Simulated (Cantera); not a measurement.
A perfectly stirred reactor is fed with 10.3 % CH₄, 17.1 % O₂, 64.3 % N₂, 8.31 % CO₂, equivalence ratio 1.2, at 5.80 bar; it is adiabatic with a 425 K inlet, and is followed from long to short residence time, starting on the burning branch (τ in s: 0.45, 0.15, 0.048, 0.016, 0.0051, 0.0017, 0.00054, 0.00018, 5.7e-05, 1.9e-05, 6.1e-06).

Model: GRI-Mech 3.0 (53 species, 325 reactions), integrated in Cantera.

x: mole fraction; the columns are a selection and need not sum to one.

```tsv
τ (s)	T (K)	x CH₄	x O₂	x CO₂	x CH₃	x H₂O₂	x OH	x CH₂O
0.45	2039	1.80e-5	3.51e-5	0.129	2.93e-6	(withheld)	0.000189	4.21e-7
0.15	2038	3.53e-5	7.90e-5	0.129	6.80e-6	(withheld)	0.000235	1.00e-6
0.048	2036	6.33e-5	0.000180	0.129	1.49e-5	(withheld)	0.000314	2.30e-6
0.016	2032	0.000102	0.000384	0.129	2.95e-5	(withheld)	0.000435	4.80e-6
0.0051	2024	0.000167	0.000832	0.128	5.71e-5	(withheld)	0.000621	9.94e-6
0.0017	2010	0.000291	0.00177	0.127	0.000109	(withheld)	0.000836	2.03e-5
0.00054	1978	0.000695	0.00436	0.124	0.000248	(withheld)	0.000933	4.95e-5
0.00018	425	0.103	0.171	0.0831	<1e-12	<1e-12	<1e-12	<1e-12
5.7e-5	425	0.103	0.171	0.0831	<1e-12	<1e-12	<1e-12	<1e-12
1.9e-5	425	0.103	0.171	0.0831	<1e-12	<1e-12	<1e-12	<1e-12
6.1e-6	425	0.103	0.171	0.0831	<1e-12	<1e-12	<1e-12	<1e-12
```

Some entries are withheld; supply them.


- 0.45, x H₂O₂: 3.82e-9
- 0.15, x H₂O₂: 6.58e-9
- 0.048, x H₂O₂: 1.33e-8
- 0.016, x H₂O₂: 2.84e-8
- 0.0051, x H₂O₂: 6.37e-8
- 0.0017, x H₂O₂: 1.34e-7
- 0.00054, x H₂O₂: 3.00e-7
